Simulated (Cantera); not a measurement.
What does this Cantera script print?

```python
import numpy as np
import cantera as ct

gas_names = """
    C CF CF2 CF3 CF4 C2 C2F2 C2F4 C3 C4 C5 F F2
""".split()
cond_names = """
    C(gr)
""".split()


def load(file, names, dense=False):
    # The tables refer to 1 bar. Condensed volumes are neglected.
    table = {s.name: s for s in ct.Species.list_from_file(file)}
    out = []
    for n in names:
        d = dict(table[n].input_data)
        d["thermo"] = dict(d["thermo"], **{"reference-pressure": 1e5})
        if dense:
            d["equation-of-state"] = {"model": "constant-volume", "density": "1e6 g/cm^3"}
        out.append(ct.Species.from_dict(d))
    return out


gas = ct.Solution(thermo="ideal-gas", species=load("nasa_gas.yaml", gas_names))
cond = {s.name: ct.Solution(thermo="fixed-stoichiometry", species=[s], name=s.name)
        for s in load("nasa_condensed.yaml", cond_names, dense=True)}
atoms = {
    'CF4': {'C': 1, 'F': 4},
    'F2': {'F': 2},
}
top_T = {'C(gr)': 4500}  # K; cautious upper limits of use, not melting points


def equilibrate(T, P, feed):
    n = {}
    for name, mol in feed.items():
        for a, k in atoms[name].items():
            n[a] = n.get(a, 0.0) + k * mol
    gas.TPX = T, P, n
    mass = sum(n.values()) * gas.mean_molecular_weight
    gas.equilibrate("TP")
    valid = [c for c in cond.values() if c.min_temp <= T <= top_T.get(c.name, c.max_temp)]
    mix = ct.Mixture([(gas, mass / gas.mean_molecular_weight)] + [(c, 0.0) for c in valid])
    mix.T, mix.P = T, P
    mix.equilibrate("TP", solver="vcs", rtol=1e-11, max_steps=5000)
    return mix


results = []
feed = {'CF4': 1, 'F2': 0.13}  # mol
P = 10000  # Pa
for T in [2473, 2623, 2773, 2923, 3073, 3223, 3373]:
    mix = equilibrate(T, P, feed)
    results.append((T, P, feed, dict(zip(mix.species_names, mix.species_moles))))

top = {s: max(r[3][s] / sum(r[3][g] for g in gas_names) for r in results) for s in gas_names}
cols = sorted((s for s in top if top[s] > 1e-05), key=lambda s: -top[s])[:7]
seen = [c for c in cond_names if any(r[3].get(c, 0) > 1e-12 for r in results)]
print("log10 of partial pressures in bar; condensed amounts in mol")
print(f"{'T/K':>10s}" + "".join(f"{s[:9]:>10s}" for s in cols + seen))
for T, P, feed, n in results:
    ng = sum(n[g] for g in gas_names)
    print(f"{T:10.4g}" + "".join(f"{np.log10(max(n[s] / ng * P / 1e5, 1e-99)):10.3f}" for s in cols)
          + "".join(f"{n.get(c, 0):10.4g}" for c in seen))
```

Output:

```
log10 of partial pressures in bar; condensed amounts in mol
       T/K         F       CF4       CF2        CF        C3       CF3         C
      2473    -1.379    -1.356    -1.909    -4.191   -10.355    -2.758    -8.231
      2623    -1.220    -1.851    -1.628    -3.437    -8.174    -2.760    -6.966
      2773    -1.167    -2.653    -1.563    -2.861    -6.249    -3.035    -5.845
      2923    -1.153    -3.537    -1.602    -2.407    -4.611    -3.412    -4.868
      3073    -1.137    -4.426    -1.736    -2.101    -3.451    -3.848    -4.092
      3223    -1.111    -5.349    -1.998    -1.974    -2.885    -4.372    -3.551
      3373    -1.091    -6.302    -2.342    -1.960    -2.664    -4.958    -3.155
```

These are equilibrium values from Cantera (NASA tables, ideal gas, pure condensed phases), not measurements of a reactor. Gases not in the tables: C2F6 and larger saturated fluorocarbons.
